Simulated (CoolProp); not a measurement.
The fluid at 293.15 K and 0.804 MPa expands adiabatically to 0.164 MPa with isentropic efficiency 1. The same conditions are run with several fluids, on thermodynamics alone (safety and materials aside).

Computed with CoolProp (reference Helmholtz-energy equation of state of each fluid (sulfur hexafluoride: Guder 2009; nitrogen: Span 2000; fluorine: de Reuck 1990; CHF3 (R23): Penoncello 2003; CH3F (R41): Lemmon 2006)).

Question: Rank sulfur hexafluoride, nitrogen, fluorine, CHF3 (R23), CH3F (R41) by work (kJ/kg), highest first.

Answer: nitrogen (111), CH3F (R41) (89.0), fluorine (82.4), CHF3 (R23) (45.6), sulfur hexafluoride (23.0)

```csv
fluid,final temperature (K),final phase,final density (kg/m³)
sulfur hexafluoride,249.3,gas,12.0
nitrogen,185.8,gas,2.99
fluorine,189.1,gas,3.98
CHF3 (R23),218.5,gas,6.58
CH3F (R41),204.0,"two-phase, vapour fraction 0.996",3.51
```
